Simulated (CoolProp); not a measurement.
A simple Rankine cycle with isopentane: condensing at 322.15 K, boiler at 1.25 MPa, turbine inlet 402.5 K, turbine efficiency 0.6, pump efficiency 0.8, no recuperator. Each further row changes one setting.

Model: reference Helmholtz-energy equation of state, Lemmon 2006, in CoolProp. It is a short technical equation, of lower accuracy than the large ones.

```csv
case,thermal efficiency (%),net work (kJ/kg),heat in (kJ/kg),turbine exit temperature (K),volume ratio over the turbine
as stated,8.8,___,450,365.9,7.26
turbine inlet 422.5 K,8.6,43.0,500,388.5,6.94
condensing temperature 314.15 K,9.6,45.0,___,362.4,9.26
boiler pressure 0.875 MPa,___,___,___,376.2,4.68
turbine efficiency 0.5,___,32.5,450,369.3,7.34
```

Question: Complete the blanks.

Answer: 
- as stated, net work (kJ/kg): 39.4
- condensing temperature 314.15 K, heat in (kJ/kg): 469
- boiler pressure 0.875 MPa, thermal efficiency (%): 7.3
- boiler pressure 0.875 MPa, net work (kJ/kg): 34.1
- boiler pressure 0.875 MPa, heat in (kJ/kg): 465
- turbine efficiency 0.5, thermal efficiency (%): 7.2
